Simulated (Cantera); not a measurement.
An adiabatic, constant-pressure homogeneous reactor starts with C₂H₄ : O₂ : N₂ = 1 : 2.31 : 8.08 (molar parts), equivalence ratio 1.3, at 1525 K and 1.01 bar. Integrator tolerance rtol = 1e-08.

Model: GRI-Mech 3.0 (53 species, 325 reactions), integrated in Cantera. GRI-Mech 3.0 was tuned for natural gas; its chemistry of ethylene as a main component is partial and can be far from experiment.

Task: What does this change do: 0.16 parts H2 added?

Result: 
| quantity | before | after |
|---|---|---|
| time of steepest temperature rise | 28.5 µs | 24.1 µs |
| temperature at 0.200 s | 2894 K | 2896 K |
| equilibrium temperature | 2894 K | 2896 K |
| x(C₂H₄) at 0.200 s | <1e-12 (gas-phase equilibrium <1e-12) | <1e-12 (gas-phase equilibrium <1e-12) |
| x(O₂) at 0.200 s | 0.00951 (gas-phase equilibrium 0.00951) | 0.00809 (gas-phase equilibrium 0.00809) |
| x(OH) at 0.200 s | 0.0198 (gas-phase equilibrium 0.0198) | 0.0195 (gas-phase equilibrium 0.0195) |
| x(HCN) at 0.200 s | 1.07e-8 (gas-phase equilibrium 1.07e-8) | 1.26e-8 (gas-phase equilibrium 1.26e-8) |
| x(CH₂CO) at 0.200 s | <1e-12 (gas-phase equilibrium <1e-12) | <1e-12 (gas-phase equilibrium <1e-12) |
